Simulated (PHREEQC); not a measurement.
PHREEQC input (ion-association model, wateq4f.dat):

```
SOLUTION_MASTER_SPECIES
  Tma  Tma+  0  Tma  74.145  # tetramethylammonium, taken as a free cation
SOLUTION_SPECIES
  Tma+ = Tma+
    -log_k 0
    -gamma 4.0 0
SOLUTION 1
  temp 70
  units mol/kgw
  pH 7 charge
  F 0.66024
  Tma 0.00024
END
```

Output (species under 1e-12 mol/kgw left out):

```
Initial solution 1.

-----------------------------Solution composition------------------------------

	Elements           Molality       Moles

	F                 6.602e-01   6.602e-01
	Tma               2.400e-04   2.400e-04

----------------------------Description of solution----------------------------

                                       pH  =   1.714      Charge balance
                                       pe  =   4.000
                        Activity of water  =   0.990
                 Ionic strength (mol/kgw)  =   2.230e-02
                       Mass of water (kg)  =   1.000e+00
                 Total alkalinity (eq/kg)  =  -6.600e-01
                       Temperature (°C)  =  70.00
                  Electrical balance (eq)  =   4.683e-14
 Percent error, 100*(Cat-|An|)/(Cat+|An|)  =   0.00
                               Iterations  =  10
                                  Total H  = 1.116724e+02
                                  Total O  = 5.550622e+01

----------------------------Distribution of species----------------------------

                                               Log       Log       Log    mole V
   Species          Molality    Activity  Molality  Activity     Gamma  cm³/mol

   H+              2.206e-02   1.933e-02    -1.656    -1.714    -0.057      0.00
   OH-             9.298e-12   7.898e-12   -11.032   -11.102    -0.071     (0)
   H2O             5.551e+01   9.902e-01     1.744    -0.004     0.000     18.43
F             6.602e-01
   HF              4.440e-01   4.463e-01    -0.353    -0.350     0.002     (0)
   H2F2            8.960e-02   9.006e-02    -1.048    -1.045     0.002     (0)
   HF2-            1.474e-02   1.252e-02    -1.831    -1.902    -0.071     (0)
   F-              7.551e-03   6.414e-03    -2.122    -2.193    -0.071     (0)
Tma           2.400e-04
   Tma+            2.400e-04   2.046e-04    -3.620    -3.689    -0.069     (0)

------------------------------Saturation indices-------------------------------

  Phase               SI** log IAP   log K(343 K,   1 atm)

  H2(g)           -11.43    -14.75   -3.32  H2
  H2O(g)           -0.50     -0.00    0.50  H2O
  O2(g)           -47.19    -50.28   -3.09  O2

**For a gas, SI = log10(fugacity). Fugacity = pressure * phi / 1 atm.
  For ideal gases, phi = 1.
```

No solid was allowed to form. Species that the database lacks are ignored. (CH3)4N+ isn't in the database: it is added as a free cation with an ion size of 4 Å. wateq4f.dat counts part of the HF as a dimer, H2F2, which phreeqc.dat doesn't know; its constant is uncertain. At this temperature some constants are extrapolated from 25 °C, and those without enthalpy data are left unchanged. Rows of some solids may be left out of the saturation table. The pe isn't typed and stays at its default of 4, so the indices of metals, sulfur and redox gases mean little. Solids whose constants lack an enthalpy keep their 25 °C log K in the table.
